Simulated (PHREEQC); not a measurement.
Predominance of As at 25 °C: total As 8e-05 mol/kgw, Br 0.00094, P 0.0049, in an inert sodium salt; pH is set by adding NaOH or an inert acid, and the ionic strength runs from 0.12 to 0.29 mol/kgw over the map. No CO2 enters from the air. The second axis is pe, inside the stability field of water, with full redox equilibrium. Only these solids could form: Arsenolite, As_native.  Each point names the form that holds most of the As.

The numbers come from PHREEQC with the ion-association model, wateq4f.dat.

Q: At pe = -6, how does the predominant form change with pH (grid from 7 to 13, step 1)?

A: As_native (solid) at pH 7 to 8; H3AsO3 (aq) at pH 9; H2AsO3- at pH 10; HAsO4-2 at pH 11; AsO4-3 at pH 12 to 13.

Q: At pe = -2, how does the predominant form change with pH (grid from 3 to 13, step 1)?

A: As_native (solid) at pH 3 to 4; H3AsO3 (aq) at pH 5 to 8; HAsO4-2 at pH 9 to 11; AsO4-3 at pH 12 to 13.

Phases and species missing from the database can't appear, and slow reactions may keep a real system off this map. H3PO4, which wateq4f.dat lacks, is added to it with the constant of phreeqc.dat. Bromine and chlorine redox is not in the database.
